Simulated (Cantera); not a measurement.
Source: NASA polynomial tables (part measured, part estimated), evaluated in Cantera. Values are per mole of reaction as written; species without (g) are pure solids or liquids, kept so even where they would boil at 1 bar.

4 SO3(g) + 3 Si3N4 ⇌ 4 S + 12 NO(g) + 9 Si(g)

```
T (K)  ΔH° (kJ)  ΔS° (J/K)  ΔG° (kJ)  log10 K
-----  --------  ---------  --------  -------
548      9000.1     2897.2    7412.5  -706.53
598      9003.4     2902.9    7267.4  -634.79
648           ?          ?         ?        ?
698      9005.9     2906.8    6976.9  -522.10
748           ?          ?         ?        ?
798      9004.6     2905.2    6686.3  -437.65
848      9003.5     2903.8    6541.0  -402.90
898      9002.1     2902.2    6395.9  -372.03
948      9000.5     2900.5    6250.8  -344.41
998           ?          ?         ?        ?
1048     8995.3     2895.3    5961.0  -297.10
```

Fill in the missing entries.


- 648, ΔH° (kJ): 9005.2
- 648, ΔS° (J/K): 2905.9
- 648, ΔG° (kJ): 7122.2
- 648, log10 K: -574.10
- 748, ΔH° (kJ): 9005.5
- 748, ΔS° (J/K): 2906.4
- 748, ΔG° (kJ): 6831.6
- 748, log10 K: -477.06
- 998, ΔH° (kJ): 8998.3
- 998, ΔS° (J/K): 2898.2
- 998, ΔG° (kJ): 6105.9
- 998, log10 K: -319.57
